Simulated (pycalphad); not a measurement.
All values are pycalphad results on the COST 507 light-alloy database (1999) (1 atm), not direct measurements. The data set is of 1999 and partly superseded. Phase fractions are per mole of atoms.

Q: Give the equilibrium state of Mg-0.3Cu-3.55Si (at.%) at 500 K.

A: 
```
T = 500.00 K, P = 101325 Pa, N = 1 mol of atoms
G = -19780 J/mol, H = 2799 J/mol, S = 45.16 J/(mol K)  (SER reference)
chemical potentials (J/mol): Mg -17789, Cu -45683, Si -71506
phase             fraction      x(Mg)      x(Cu)      x(Si)
HCP_A3              0.8845     1.0000   6.93e-06   1.93e-10
MG2SI               0.1065     0.6667       none     0.3333
CUMG2               0.0090     0.6667     0.3333       none
```

Q: Give the equilibrium state of Mg-0.3Cu-3.55Si (at.%) at 900 K.

A: HCP_A3, fraction 0.712, with 0.01 Cu, <0.01 Si at.%; LIQUID, fraction 0.189, with 1.6 Cu, 1.4 Si at.%; MG2SI, fraction 0.098, with no Cu, 33.3 Si at.%.

Database names, with the compositions (at.%) that they take in these runs: MG2SI: Mg 67 Si 33; CUMG2: Mg 67 Cu 33. HCP_A3 is hcp. An entry "none" or "no" means that the model of the phase leaves that element out.
